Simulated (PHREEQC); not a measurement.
0.028 g of hydrous ferric oxide (600 m²/g; 0.2 weak and 0.005 strong sites per Fe, Dzombak-Morel constants, diffuse double layer) in 1 kg of water with 0.05 mol/kgw of an inert sodium salt and 9.6e-05 mol BaCl2 and 2.8e-05 mol MgCl2, at 25 °C; the pH is set by adding NaOH or the inert anion's acid. Oxygen alone is held at its pressure in air (log pO2 = -0.68). CO2 from the air is kept out. Nothing may precipitate in this run.

Equilibrium calculation in PHREEQC: ion-association model, wateq4f.dat.

```csv
pH,Ba sorbed (%),Mg sorbed (%),surface charge σ (C/m²),surface potential ψ (mV)
4,0.0,0.0,0.294,160
4.5,0.0,0.0,0.239,149
5,0.0,0.0,0.181,135
5.5,0.0,0.0,[?],118
6,0.0,0.0,0.089,99
6.5,0.0,0.0,0.058,78
7,0.2,0.1,0.035,[?]
7.5,[?],0.5,0.018,33
8,1.3,3.6,0.006,11
8.5,1.6,17.6,-0.004,-7
9,1.8,[?],[?],-18
9.5,2.1,66.5,-0.014,-26
10,2.6,80.6,-0.019,-34
10.5,3.3,87.1,-0.022,-39
11,3.8,89.0,[?],[?]
11.5,4.3,88.4,-0.028,-46
12,5.0,85.0,-0.033,-50
```

Problem. Fill in the missing entries.

Solution. 
- 5.5, surface charge σ (C/m²): 0.130
- 7, surface potential ψ (mV): 56
- 7.5, Ba sorbed (%): 0.7
- 9, Mg sorbed (%): 43.3
- 9, surface charge σ (C/m²): -0.009
- 11, surface charge σ (C/m²): -0.025
- 11, surface potential ψ (mV): -43

Along this series the solution becomes supersaturated in solids that the run did not let form, among them Brucite. Species that the database lacks are ignored.
